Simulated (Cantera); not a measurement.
An isothermal, constant-pressure homogeneous reactor starts with C2H6 : O2 : N2 = 0.013 : 0.024 : 1 (molar parts), at 1450 K and 1.01 bar. Integrator tolerance rtol = 1e-08.

Computed with Cantera and GRI-Mech 3.0 (53 species, 325 reactions). The temperature is held fixed by assumption; the heat of reaction is taken as removed at once.

### Question
What does this change do: temperature 1450 to 1623 K?

### Answer
```tsv
quantity	before	after
x(C2H6) at 50.0 s	3.63e-8 (gas-phase equilibrium <1e-12)	<1e-12 (gas-phase equilibrium <1e-12)
x(O2) at 50.0 s	<1e-12 (gas-phase equilibrium <1e-12)	4.31e-11 (gas-phase equilibrium 4.36e-11)
x(HCO) at 50.0 s	4.41e-11 (gas-phase equilibrium 5.25e-11)	2.01e-10 (gas-phase equilibrium 2.02e-10)
x(NO) at 50.0 s	1.67e-8 (gas-phase equilibrium 1.51e-9)	2.32e-6 (gas-phase equilibrium 3.37e-8)
x(O) at 50.0 s	1.20e-12 (gas-phase equilibrium 1.33e-12)	1.24e-10 (gas-phase equilibrium 1.26e-10)
x(H2) at 50.0 s	0.0187 (gas-phase equilibrium 0.0215)	0.0208 (gas-phase equilibrium 0.0208)
```

### Question
What does this change do: C2H6 0.013 to 0.0076 parts?

### Answer
| quantity | before | after |
|---|---|---|
| x(C2H6) at 50.0 s | 3.63e-8 (gas-phase equilibrium <1e-12) | <1e-12 (gas-phase equilibrium <1e-12) |
| x(O2) at 50.0 s | <1e-12 (gas-phase equilibrium <1e-12) | 1.02e-10 (gas-phase equilibrium 8.15e-11) |
| x(HCO) at 50.0 s | 4.41e-11 (gas-phase equilibrium 5.25e-11) | 2.82e-12 (gas-phase equilibrium 2.54e-12) |
| x(NO) at 50.0 s | 1.67e-8 (gas-phase equilibrium 1.51e-9) | 5.06e-6 (gas-phase equilibrium 2.08e-8) |
| x(O) at 50.0 s | 1.20e-12 (gas-phase equilibrium 1.33e-12) | 2.28e-11 (gas-phase equilibrium 1.81e-11) |
| x(H2) at 50.0 s | 0.0187 (gas-phase equilibrium 0.0215) | 0.00209 (gas-phase equilibrium 0.00209) |
